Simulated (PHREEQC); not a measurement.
PHREEQC input (ion-association model, wateq4f.dat):

```
SOLUTION 1
  temp 25
  units mol/kgw
  pH 7 charge
  S(6) 0.349
  Cu(2) 0.14
  Cl 0.0046
  Ni 0.0023
  Na 0.029
END
```

Output (species under 1e-12 mol/kgw left out):

```
Initial solution 1.

-----------------------------Solution composition------------------------------

	Elements           Molality       Moles

	Cl                4.600e-03   4.600e-03
	Cu(2)             1.400e-01   1.400e-01
	Na                2.900e-02   2.900e-02
	Ni                2.300e-03   2.300e-03
	S(6)              3.490e-01   3.490e-01

----------------------------Description of solution----------------------------

                                       pH  =   0.917      Charge balance
                                       pe  =   4.000
                        Activity of water  =   0.989
                 Ionic strength (mol/kgw)  =   5.194e-01
                       Mass of water (kg)  =   1.000e+00
                 Total alkalinity (eq/kg)  =  -3.890e-01
                       Temperature (°C)  =  25.00
                  Electrical balance (eq)  =   1.166e-09
 Percent error, 100*(Cat-|An|)/(Cat+|An|)  =   0.00
                               Iterations  =  10
                                  Total H  = 1.114014e+02
                                  Total O  = 5.690222e+01

----------------------------Distribution of species----------------------------

                                               Log       Log       Log    mole V
   Species          Molality    Activity  Molality  Activity     Gamma  cm³/mol

   H+              1.585e-01   1.209e-01    -0.800    -0.917    -0.117      0.00
   H2O             5.551e+01   9.893e-01     1.744    -0.005     0.000     18.07
Cl            4.600e-03
   Cl-             4.343e-03   2.784e-03    -2.362    -2.555    -0.193     (0)
   CuCl+           2.524e-04   1.634e-04    -3.598    -3.787    -0.189     (0)
   NiCl+           3.837e-06   2.818e-06    -5.416    -5.550    -0.134     (0)
   CuCl2           2.167e-07   2.443e-07    -6.664    -6.612     0.052     (0)
   NiCl2           2.527e-08   2.848e-08    -7.597    -7.546     0.052     (0)
   CuCl3-          3.726e-12   2.412e-12   -11.429   -11.618    -0.189     (0)
Cu(2)         1.400e-01
   Cu+2            8.833e-02   2.181e-02    -1.054    -1.661    -0.607     (0)
   CuSO4           5.142e-02   5.795e-02    -1.289    -1.237     0.052     (0)
   CuCl+           2.524e-04   1.634e-04    -3.598    -3.787    -0.189     (0)
   CuCl2           2.167e-07   2.443e-07    -6.664    -6.612     0.052     (0)
   CuOH+           2.756e-09   1.784e-09    -8.560    -8.749    -0.189     (0)
   Cu2(OH)2+2      4.792e-12   1.393e-12   -11.320   -11.856    -0.537     (0)
   CuCl3-          3.726e-12   2.412e-12   -11.429   -11.618    -0.189     (0)
Na            2.900e-02
   Na+             2.718e-02   1.925e-02    -1.566    -1.716    -0.150     (0)
   NaSO4-          1.820e-03   1.255e-03    -2.740    -2.901    -0.161     (0)
Ni            2.300e-03
   Ni+2            1.386e-03   4.030e-04    -2.858    -3.395    -0.537     (0)
   NiSO4           9.073e-04   1.023e-03    -3.042    -2.990     0.052     (0)
   NiCl+           3.837e-06   2.818e-06    -5.416    -5.550    -0.134     (0)
   Ni(SO4)2-2      2.458e-06   7.146e-07    -5.609    -6.146    -0.537     (0)
   NiCl2           2.527e-08   2.848e-08    -7.597    -7.546     0.052     (0)
S(6)          3.490e-01
   HSO4-           2.305e-01   1.530e-01    -0.637    -0.815    -0.178     (0)
   SO4-2           6.434e-02   1.301e-02    -1.192    -1.886    -0.694     (0)
   CuSO4           5.142e-02   5.795e-02    -1.289    -1.237     0.052     (0)
   NaSO4-          1.820e-03   1.255e-03    -2.740    -2.901    -0.161     (0)
   NiSO4           9.073e-04   1.023e-03    -3.042    -2.990     0.052     (0)
   Ni(SO4)2-2      2.458e-06   7.146e-07    -5.609    -6.146    -0.537     (0)

------------------------------Saturation indices-------------------------------

  Phase               SI** log IAP   log K(298 K,   1 atm)

  Antlerite       -11.51     -3.22    8.29  Cu3(OH)4SO4
  Atacamite       -10.48     -3.14    7.34  Cu2(OH)3Cl
  Brochantite     -18.39     -3.05   15.34  Cu4(OH)6SO4
  Bunsenite       -14.01     -1.56   12.45  NiO
  Chalcanthite     -0.93     -3.57   -2.64  CuSO4:5H2O
  Cu(OH)2          -8.48      0.16    8.64  Cu(OH)2
  CuOCuSO4        -14.91     -3.38   11.53  CuO:CuSO4
  CuSO4            -6.56     -3.55    3.01  CuSO4
  H2(g)            -9.83    -12.98   -3.15  H2
  H2O(g)           -1.51     -0.00    1.51  H2O
  Halite           -5.85     -4.27    1.58  NaCl
  Langite         -19.85     -3.06   16.79  Cu4(OH)6SO4:H2O
  Melanothallite  -10.50     -6.77    3.73  CuCl2
  Mirabilite       -4.25     -5.36   -1.11  Na2SO4:10H2O
  Morenosite       -2.95     -5.31   -2.36  NiSO4:7H2O
  Ni(OH)2         -12.37     -1.57   10.80  Ni(OH)2
  Ni4(OH)6SO4     -41.99     -9.99   32.00  Ni4(OH)6SO4
  O2(g)           -63.53    -66.42   -2.89  O2
  Retgersite       -3.27     -5.31   -2.04  NiSO4:6H2O
  Tenorite         -7.45      0.17    7.62  CuO
  Thenardite       -5.14     -5.32   -0.18  Na2SO4

**For a gas, SI = log10(fugacity). Fugacity = pressure * phi / 1 atm.
  For ideal gases, phi = 1.
```

No solid was allowed to form. Species that the database lacks are ignored. Rows of some solids may be left out of the saturation table. The pe isn't typed and stays at its default of 4, so the indices of metals, sulfur and redox gases mean little.
